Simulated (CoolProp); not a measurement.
Saturation properties of CF3OCH3 (HFE-143m).

Model: reference Helmholtz-energy equation of state, Akasaka 2012, in CoolProp.

| T (°C) | p (MPa) | liquid density (kg/m³) | liquid cp (kJ/(kg K)) |
|---|---|---|---|
| 11.85 | 0.3834 | 1134 | 1.429 |
| 14.75 | 0.4206 | 1125 | 1.438 |
| 17.65 | 0.4605 | 1116 | 1.448 |
| 20.55 | 0.5031 | 1107 | 1.458 |
| 23.45 | 0.5487 | 1097 | 1.469 |
| 26.35 | 0.5973 | 1087 | 1.480 |
| 29.25 | 0.6491 | 1078 | 1.492 |
| 32.15 | 0.7042 | 1067 | 1.504 |
| 35.05 | 0.7627 | 1057 | 1.518 |
| 37.95 | 0.8247 | 1047 | 1.532 |
| 40.85 | 0.8905 | 1036 | 1.547 |
| 43.75 | 0.9601 | 1025 | 1.564 |

It boils at -23.6 °C under 1 atm.
